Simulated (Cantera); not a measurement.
Input: 1 mol CH₃OH, 0.078 mol NH₃, at 2780 Torr.

These are equilibrium values from Cantera (NASA tables, ideal gas, pure condensed phases), not measurements of a reactor. Candidate condensed phases: C, C₆H₆, C₇H₈, C₈H₁₈, H₂O; 136 gas species. Kinetics and transport are ignored.

x: gas mole fraction; nothing condenses.

| T (K) | x H₂ | x CO | x N₂ | x H | x CH₄ | x H₂O | x HCN |
|---|---|---|---|---|---|---|---|
| 1650 | 0.669 | 0.316 | 0.0123 | 3.86e-5 | 0.00106 | 0.00105 | 0.000121 |
| 1700 | 0.669 | 0.316 | 0.0123 | 6.27e-5 | 0.000801 | 0.000857 | 0.000147 |
| 1750 | 0.670 | 0.316 | 0.0123 | 9.89e-5 | 0.000607 | 0.000721 | 0.000173 |
| 1800 | 0.670 | 0.316 | 0.0123 | 0.000152 | 0.000458 | 0.000623 | 0.000200 |
| 1850 | 0.670 | 0.316 | 0.0122 | 0.000229 | 0.000345 | 0.000553 | 0.000224 |
| 1900 | 0.670 | 0.316 | 0.0122 | 0.000338 | 0.000259 | 0.000503 | 0.000245 |
| 1950 | 0.670 | 0.316 | 0.0122 | ? | ? | 0.000468 | 0.000263 |
| 2000 | 0.670 | 0.316 | 0.0122 | ? | ? | 0.000442 | 0.000277 |
| 2050 | 0.670 | 0.316 | 0.0122 | 0.000965 | 0.000110 | 0.000424 | 0.000288 |
| 2100 | 0.669 | 0.316 | 0.0122 | 0.00133 | 8.38e-5 | 0.000410 | 0.000297 |

Task: Complete the blanks.

Result: 
- 2000, x H: 0.000692
- 2000, x CH₄: 0.000146
- 1950, x H: 0.000488
- 1950, x CH₄: 0.000195
